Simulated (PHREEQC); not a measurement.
Predominance of Ag at 25 °C: total Ag 3e-06 mol/kgw, in an inert sodium salt; pH is set by adding NaOH or an inert acid, and the ionic strength runs from 0.0010 to 0.14 mol/kgw over the map. No CO2 enters from the air. The second axis is pe, inside the stability field of water, with full redox equilibrium. Solids allowed: Ag2O, AgMetal. Others were left out.  Each point names the form that holds most of the Ag.

The numbers come from PHREEQC with the ion-association model, wateq4f.dat.

Question: Which form predominates at each of these points? (1) pH 1, pe 14 (Eh 0.83 V); (2) pH 10, pe 9 (Eh 0.53 V); (3) pH 4, pe 3 (Eh 0.18 V).

Answer: (1) Ag+; (2) Ag+; (3) AgMetal (solid).

Phases and species missing from the database can't appear, and slow reactions may keep a real system off this map.
